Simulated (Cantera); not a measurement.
Cantera with NASA thermochemical tables; ideal gases at 1 bar, condensed phases pure. Values are per mole of reaction as written; species without (g) are pure solids or liquids, kept so even where they would boil at 1 bar. NbO: taken at fixed stoichiometry.

Between 300 and 2348 K, where is each reaction favourable under standard conditions?
- N₂O(g) + NbO₂ = NbO + 2 NO(g)


- N₂O(g) + NbO₂ = NbO + 2 NO(g): ΔG° is 418 kJ at 300 K and 58 kJ at 2348 K; it stays positive (K < 1). ΔH° is 437 kJ and ΔS° 161 J/K at 2348 K.
